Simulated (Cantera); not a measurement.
Input (Python, Cantera) and output of one run.

```python
import numpy as np
import cantera as ct

gas_names = """
    C CCL CCLF3 CCL2 CCL2F2 CCL3 CCL3F CCL4 CF CF2 CF3 CF4 CH CHCL CHCLF2 CHCL2F CHCL3 CHF3 CH2 CH2CLF
    CH2CL2 CH2F2 CH3 CH3CL CH3F CH4 C2 C2CL2 C2CL4 C2CL6 C2F2 C2F4 C2H C2HCL C2HF C2H2,acetylene
    C2H2,vinylidene C2H3,vinyl C2H4 C2H5 C2H6 C3 C3H3,propargyl C3H4,allene C3H4,propyne C3H4,cyclo-
    C3H5,allyl C3H6,propylene C3H6,cyclo- C3H7,n-propyl C3H7,i-propyl C3H8 C4 C4H2 C4H4,1,3-cyclo-
    C4H6,butadiene C4H6,2-butyne C4H6,cyclo- C4H8,1-butene C4H8,cis2-buten C4H8,tr2-butene
    C4H8,isobutene C4H8,cyclo- C4H9,n-butyl C4H9,i-butyl C4H9,s-butyl C4H9,t-butyl C4H10,isobutane
    C4H10,n-butane C5 C5H6,1,3cyclo- C5H8,cyclo- C5H10,1-pentene C5H10,cyclo- C5H11,pentyl
    C5H11,t-pentyl C5H12,n-pentane C5H12,i-pentane CH3C(CH3)2CH3 C6H2 C6H5,phenyl C6H6 C6H10,cyclo-
    C6H12,1-hexene C6H12,cyclo- C6H13,n-hexyl C7H7,benzyl C7H8 C7H14,1-heptene C7H15,n-heptyl
    C7H16,n-heptane C8H8,styrene C8H10,ethylbenz C8H16,1-octene C8H17,n-octyl C8H18,isooctane
    C8H18,n-octane C9H19,n-nonyl C10H8,naphthale C10H21,n-decyl C12H9,o-bipheny C12H10,bipheny CL CLF
    CLF3 CL2 F F2 H HCL HF H2 H2F2 H3F3 H4F4 H5F5 H6F6 H7F7
""".split()
cond_names = """
    C(gr) C6H6(L) C7H8(L) C8H18(L),n-octa
""".split()


def load(file, names, dense=False):
    # The tables refer to 1 bar. Condensed volumes are neglected.
    table = {s.name: s for s in ct.Species.list_from_file(file)}
    out = []
    for n in names:
        d = dict(table[n].input_data)
        d["thermo"] = dict(d["thermo"], **{"reference-pressure": 1e5})
        if dense:
            d["equation-of-state"] = {"model": "constant-volume", "density": "1e6 g/cm^3"}
        out.append(ct.Species.from_dict(d))
    return out


gas = ct.Solution(thermo="ideal-gas", species=load("nasa_gas.yaml", gas_names))
cond = {s.name: ct.Solution(thermo="fixed-stoichiometry", species=[s], name=s.name)
        for s in load("nasa_condensed.yaml", cond_names, dense=True)}
atoms = {
    'CH3F': {'C': 1, 'H': 3, 'F': 1},
    'HCl': {'H': 1, 'CL': 1},
    'H2': {'H': 2},
}
top_T = {'C(gr)': 4500}  # K; cautious upper limits of use, not melting points


def equilibrate(T, P, feed):
    n = {}
    for name, mol in feed.items():
        for a, k in atoms[name].items():
            n[a] = n.get(a, 0.0) + k * mol
    gas.TPX = T, P, n
    mass = sum(n.values()) * gas.mean_molecular_weight
    gas.equilibrate("TP")
    valid = [c for c in cond.values() if c.min_temp <= T <= top_T.get(c.name, c.max_temp)]
    mix = ct.Mixture([(gas, mass / gas.mean_molecular_weight)] + [(c, 0.0) for c in valid])
    mix.T, mix.P = T, P
    mix.equilibrate("TP", solver="vcs", rtol=1e-11, max_steps=5000)
    return mix


results = []
feed = {'CH3F': 1, 'HCl': 0.011, 'H2': 1.9}  # mol
T = 3500  # K
P = 4500  # Pa
mix = equilibrate(T, P, feed)
results.append((T, P, feed, dict(zip(mix.species_names, mix.species_moles))))
x = sorted(zip(gas.X, gas.species_names), reverse=True)
print(f"T = {T:g} K  P = {P:g} Pa  gas = {mix.phase_moles(0):.4g} mol")
print("   x: " + "  ".join(f"{s} {v:.3e}" for v, s in x if v > 0.0001))
print("   condensed (mol): " + ("  ".join(f"{mix.phase(i).name} {mix.phase_moles(i):.4g}"
      for i in range(1, mix.n_phases) if mix.phase_moles(i) > 1e-12) or "none"))
```

It prints:

```
T = 3500 K  P = 4500 Pa  gas = 6.905 mol
   x: H 7.183e-01  HF 1.249e-01  H2 6.658e-02  C3 2.813e-02  C 2.318e-02  F 1.816e-02  C2 8.973e-03  C2H 5.988e-03  CF 1.774e-03  C2H2,acetylene 1.763e-03  CL 1.397e-03  CH 2.818e-04  C5 2.322e-04  HCL 1.953e-04  C4 1.149e-04
   condensed (mol): none
```

These are equilibrium values from Cantera (NASA tables, ideal gas, pure condensed phases), not measurements of a reactor.
